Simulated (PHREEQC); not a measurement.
PHREEQC input (ion-association model, phreeqc.dat):

```
SOLUTION 1
  temp 25
  units mol/kgw
  pH 7 charge
  S(6) 0.29245
  Zn 0.00045
  Na 0.144
END
```

Output (species under 1e-12 mol/kgw left out):

```
Initial solution 1.

-----------------------------Solution composition------------------------------

	Elements           Molality       Moles

	Na                1.440e-01   1.440e-01
	S(6)              2.925e-01   2.925e-01
	Zn                4.500e-04   4.500e-04

----------------------------Description of solution----------------------------

                                       pH  =   0.800      Charge balance
                                       pe  =   4.000
    Specific Conductance (µS/cm,  25°C)  = 70609
                        Density (g/cm³)  =   1.01820
                               Volume (L)  =   1.01343
                        Activity of water  =   0.989
                 Ionic strength (mol/kgw)  =   3.912e-01
                       Mass of water (kg)  =   1.000e+00
                 Total alkalinity (eq/kg)  =  -4.400e-01
                       Temperature (°C)  =  25.00
                  Electrical balance (eq)  =   3.564e-12
 Percent error, 100*(Cat-|An|)/(Cat+|An|)  =   0.00
                               Iterations  =  10
                                  Total H  = 1.114524e+02
                                  Total O  = 5.667602e+01

----------------------------Distribution of species----------------------------

                                               Log       Log       Log    mole V
   Species          Molality    Activity  Molality  Activity     Gamma  cm³/mol

   H+              2.049e-01   1.583e-01    -0.689    -0.800    -0.112      0.00
   H2O             5.551e+01   9.892e-01     1.744    -0.005     0.000     18.07
Na            1.440e-01
   Na+             1.362e-01   9.834e-02    -0.866    -1.007    -0.141     -0.72
   NaSO4-          7.791e-03   5.500e-03    -2.108    -2.260    -0.151     19.28
S(6)          2.925e-01
   HSO4-           2.351e-01   1.718e-01    -0.629    -0.765    -0.136     40.80
   SO4-2           4.928e-02   1.116e-02    -1.307    -1.952    -0.645     16.75
   NaSO4-          7.791e-03   5.500e-03    -2.108    -2.260    -0.151     19.28
   ZnSO4           1.437e-04   1.573e-04    -3.842    -3.803     0.039     21.71
   Zn(SO4)2-2      5.011e-05   1.427e-05    -4.300    -4.846    -0.546     -7.99
Zn            4.500e-04
   Zn+2            2.561e-04   6.013e-05    -3.592    -4.221    -0.629    -24.28
   ZnSO4           1.437e-04   1.573e-04    -3.842    -3.803     0.039     21.71
   Zn(SO4)2-2      5.011e-05   1.427e-05    -4.300    -4.846    -0.546     -7.99

------------------------------Saturation indices-------------------------------

  Phase               SI** log IAP   log K(298 K,   1 atm)

  H2(g)            -9.65    -12.75   -3.10  H2
  H2O(g)           -1.51     -0.00    1.50  H2O
  O2(g)           -64.00    -66.89   -2.89  O2
  Zn(OH)2(e)      -14.13     -2.63   11.50  Zn(OH)2

**For a gas, SI = log10(fugacity). Fugacity = pressure * phi / 1 atm.
  For ideal gases, phi = 1.
```

This is a speciation only: nothing precipitates in the calculation. Complexes and solids missing from the database can't appear. Rows of some solids may be left out of the saturation table. The pe isn't typed and stays at its default of 4, so the indices of metals, sulfur and redox gases mean little.
